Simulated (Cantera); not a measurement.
Source: NASA polynomial tables (part measured, part estimated), evaluated in Cantera. Values are per mole of reaction as written; species without (g) are pure solids or liquids, kept so even where they would boil at 1 bar.

Ca(OH)₂ ⇌ O₂(g) + H₂(g) + Ca(g), with ΔH° = 1163.9 kJ and ΔS° = 407.2 J/K at 300 K.

Q: How far is the shortcut ΔG° ≈ ΔH°(300 K) − T·ΔS°(300 K) from the full temperature-dependent value at 698, 748, 798, 848, 898, 948, 998 K?

A: 
| T (K) | shortcut (kJ) | full (kJ) | difference (kJ) | difference in log10 K |
|---|---|---|---|---|
| 698 | 879.6 | 883.0 | -3.4 | 0.25 |
| 748 | 859.3 | 863.5 | -4.3 | 0.30 |
| 798 | 838.9 | 844.1 | -5.2 | 0.34 |
| 848 | 818.5 | 824.9 | -6.3 | 0.39 |
| 898 | 798.2 | 805.7 | -7.5 | 0.44 |
| 948 | 777.8 | 786.6 | -8.8 | 0.48 |
| 998 | 757.5 | 767.6 | -10.1 | 0.53 |
The shortcut ignores the heat-capacity change of the reaction.
